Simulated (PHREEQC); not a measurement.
0.046 g of hydrous ferric oxide (600 m²/g; 0.2 weak and 0.005 strong sites per Fe, Dzombak-Morel constants, diffuse double layer) in 1 kg of water with 0.05 mol/kgw of an inert sodium salt and 2e-06 mol/kgw MgCl2 and 2.5e-06 mol/kgw CdCl2, at 25 °C; the pH is set by adding NaOH or the inert anion's acid. O2 is buffered at 0.21 atm. The system is closed to CO2. Nothing may precipitate in this run.

The numbers come from PHREEQC with the ion-association model, wateq4f.dat.

```tsv
pH	Mg sorbed (%)	Cd sorbed (%)	surface charge σ (C/m²)	surface potential ψ (mV)
3	0.0	0.0	0.357	169
4	0.0	0.0	0.294	160
5	0.0	0.1	0.181	?
6	0.0	4.6	0.089	99
7	0.1	57.9	?	57
8	6.6	97.1	0.004	8
9	82.0	99.9	-0.023	-41
10	99.6	100.0	?	-87
11	100.0	100.0	-0.148	-124
```

Fill in the missing entries.


- 5, surface potential ψ (mV): 135
- 7, surface charge σ (C/m²): 0.035
- 10, surface charge σ (C/m²): -0.068

Species that the database lacks are ignored. The oxide is taken as insoluble; below pH 4 it would dissolve.
